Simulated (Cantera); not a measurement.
Cantera with NASA thermochemical tables; ideal gases at 1 bar, condensed phases pure. Values are per mole of reaction as written; species without (g) are pure solids or liquids, kept so even where they would boil at 1 bar.

3 S2(g) + 4 CaF2 ⇌ 2 SF4(g) + 4 CaS, with ΔH° = 1099.1 kJ and ΔS° = -133.7 J/K at 300 K.

Question: How far is the shortcut ΔG° ≈ ΔH°(300 K) − T·ΔS°(300 K) from the full temperature-dependent value at 1025, 1225, 1425, 1625, 1825 K?

Answer: 
| T (K) | shortcut (kJ) | full (kJ) | difference (kJ) | difference in log10 K | condensed phases |
|---|---|---|---|---|---|
| 1025 | 1236.1 | 1249.7 | -13.5 | 0.69 | CaF2(s), CaS(s) |
| 1225 | 1262.9 | 1284.2 | -21.3 | 0.91 | CaF2(s), CaS(s) |
| 1425 | 1289.6 | 1321.2 | -31.6 | 1.16 | CaF2(s), CaS(s) |
| 1625 | 1316.3 | 1364.5 | -48.2 | 1.55 | CaF2(s), CaS(s) |
| 1825 | 1343.1 | 1421.1 | -78.0 | 2.23 | CaF2(l), CaS(s) |
The shortcut ignores heat capacities and the phase changes listed.
